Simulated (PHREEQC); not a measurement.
Part of a PHREEQC output (ion-association model, phreeqc.dat) (species under 1e-09 mol/kgw left out):

```
Initial solution 1.

-----------------------------Solution composition------------------------------

	Elements           Molality       Moles

	Ca                6.221e-03   6.221e-03
	Cl                4.447e-03   4.447e-03  Charge balance
	K                 1.155e-03   1.155e-03
	Mg                6.384e-04   6.384e-04
	Mn(2)             3.427e-06   3.427e-06
	Na                6.316e-03   6.316e-03
	S(6)              9.090e-03   9.090e-03

----------------------------Description of solution----------------------------

                                       pH  =   3.040
                                       pe  =   9.000
    Specific Conductance (µS/cm,  25°C)  = 2346
                        Density (g/cm³)  =   0.99840
                               Volume (L)  =   1.00309
                        Activity of water  =   1.000
                 Ionic strength (mol/kgw)  =   3.042e-02
                       Mass of water (kg)  =   1.000e+00
                 Total alkalinity (eq/kg)  =  -1.429e-03
                       Temperature (°C)  =  25.00
                  Electrical balance (eq)  =  -1.499e-11
 Percent error, 100*(Cat-|An|)/(Cat+|An|)  =  -0.00
                               Iterations  =   6
                                  Total H  = 1.110139e+02
                                  Total O  = 5.554257e+01

----------------------------Distribution of species----------------------------

                                               Log       Log       Log    mole V
   Species          Molality    Activity  Molality  Activity     Gamma  cm³/mol

   H+              1.044e-03   9.120e-04    -2.981    -3.040    -0.059      0.00
   H2O             5.551e+01   9.995e-01     1.744    -0.000     0.000     18.07
Ca            6.221e-03
   Ca+2            4.639e-03   2.482e-03    -2.334    -2.605    -0.272    -17.73
   CaSO4           1.571e-03   1.582e-03    -2.804    -2.801     0.003      7.50
   CaHSO4+         1.117e-05   9.483e-06    -4.952    -5.023    -0.071     (0)
Cl            4.447e-03
   Cl-             4.447e-03   3.757e-03    -2.352    -2.425    -0.073     18.21
   MnCl+           2.469e-08   2.106e-08    -7.607    -7.677    -0.069     -2.99
K             1.155e-03
   K+              1.127e-03   9.512e-04    -2.948    -3.022    -0.074      9.13
   KSO4-           2.801e-05   2.395e-05    -4.553    -4.621    -0.068     34.24
Mg            6.384e-04
   Mg+2            4.392e-04   2.389e-04    -3.357    -3.622    -0.264    -21.42
   MgSO4           1.993e-04   2.007e-04    -3.701    -3.698     0.003      5.84
Mn(2)         3.427e-06
   Mn+2            2.531e-06   1.376e-06    -5.597    -5.861    -0.265    -19.10
   MnSO4           8.706e-07   8.767e-07    -6.060    -6.057     0.003     22.54
   MnCl+           2.469e-08   2.106e-08    -7.607    -7.677    -0.069     -2.99
Na            6.316e-03
   Na+             6.205e-03   5.286e-03    -2.207    -2.277    -0.070     -1.28
   NaSO4-          1.110e-04   9.493e-05    -3.955    -4.023    -0.068     14.99
S(6)          9.090e-03
   SO4-2           6.794e-03   3.584e-03    -2.168    -2.446    -0.278     15.05
   CaSO4           1.571e-03   1.582e-03    -2.804    -2.801     0.003      7.50
   HSO4-           3.743e-04   3.178e-04    -3.427    -3.498    -0.071     40.41
   MgSO4           1.993e-04   2.007e-04    -3.701    -3.698     0.003      5.84
   NaSO4-          1.110e-04   9.493e-05    -3.955    -4.023    -0.068     14.99
   KSO4-           2.801e-05   2.395e-05    -4.553    -4.621    -0.068     34.24
   CaHSO4+         1.117e-05   9.483e-06    -4.952    -5.023    -0.071     (0)
   MnSO4           8.706e-07   8.767e-07    -6.060    -6.057     0.003     22.54

------------------------------Saturation indices-------------------------------

  Phase               SI** log IAP   log K(298 K,   1 atm)

  Gypsum           -0.47     -5.05   -4.58  CaSO4:2H2O
  H2(g)           -24.13    -27.23   -3.10  H2
  H2O(g)           -1.50     -0.00    1.50  H2O
  Halite           -6.27     -4.70    1.57  NaCl
  Hausmannite     -36.30     24.73   61.03  Mn3O4
  Manganite       -13.08     12.26   25.34  MnOOH
  O2(g)           -35.03    -37.92   -2.89  O2
  Pyrochroite     -14.98      0.22   15.20  Mn(OH)2
  Pyrolusite      -17.08     24.30   41.38  MnO2:H2O
  Sylvite          -6.35     -5.45    0.90  KCl

**For a gas, SI = log10(fugacity). Fugacity = pressure * phi / 1 atm.
  For ideal gases, phi = 1.
```

**Question.** What share of the Mn does its main species hold, and what mean charge does dissolved Mn carry?

**Answer.** Mn+2 holds 74 % of the Mn; over all its species the charge per Mn is 1.48.

This is a speciation only: nothing precipitates in the calculation. Rows of some solids may be left out of the saturation table.
